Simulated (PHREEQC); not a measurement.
PHREEQC input (Pitzer model, pitzer.dat):

```
SOLUTION 1
  temp 25
  units mol/kgw
  pH 7 charge
  Br 1.14
  Na 1.14
END
```

Output:

```
Initial solution 1.

-----------------------------Solution composition------------------------------

	Elements           Molality       Moles

	Br                1.140e+00   1.140e+00
	Na                1.140e+00   1.140e+00

----------------------------Description of solution----------------------------

                                       pH  =   6.844      Charge balance
                                       pe  =   4.000
    Specific Conductance (µS/cm,  25°C)  = 87866
                        Density (g/cm³)  =   1.08290
                               Volume (L)  =   1.03177
                        Activity of water  =   0.961
                 Ionic strength (mol/kgw)  =   1.140e+00
                       Mass of water (kg)  =   1.000e+00
                 Total alkalinity (eq/kg)  =   4.061e-17
                       Temperature (°C)  =  25.00
                  Electrical balance (eq)  =  -9.614e-15
 Percent error, 100*(Cat-|An|)/(Cat+|An|)  =  -0.00
                               Iterations  =   6
                         Gamma iterations  =   4
                      Osmotic coefficient  =   0.96682
                         Density of water  =   0.99704
                                  Total H  = 1.110124e+02
                                  Total O  = 5.550622e+01

----------------------------Distribution of species----------------------------

                                                    MacInnes  MacInnes
                                MacInnes       Log       Log       Log    mole V
   Species          Molality    Activity  Molality  Activity     Gamma  cm³/mol

   OH-             1.333e-07   6.799e-08    -6.875    -7.168    -0.292     -1.89
   H+              1.333e-07   1.431e-07    -6.875    -6.844     0.031      0.00
   H2O             5.551e+01   9.611e-01     1.744    -0.017     0.000     18.07
Br            1.140e+00
   Br-             1.140e+00   7.163e-01     0.057    -0.145    -0.202     25.50
Na            1.140e+00
   Na+             1.140e+00   8.627e-01     0.057    -0.064    -0.121     -0.23

------------------------------Saturation indices-------------------------------

  Phase               SI** log IAP   log K(298 K,   1 atm)

  H2O(g)           -1.52     -0.02    1.50  H2O

**For a gas, SI = log10(fugacity). Fugacity = pressure * phi / 1 atm.
  For ideal gases, phi = 1.
```

Precipitation was switched off in this run. Species that the database lacks are ignored. Rows of some solids may be left out of the saturation table. The pe isn't typed and stays at its default of 4, so the indices of metals, sulfur and redox gases mean little.
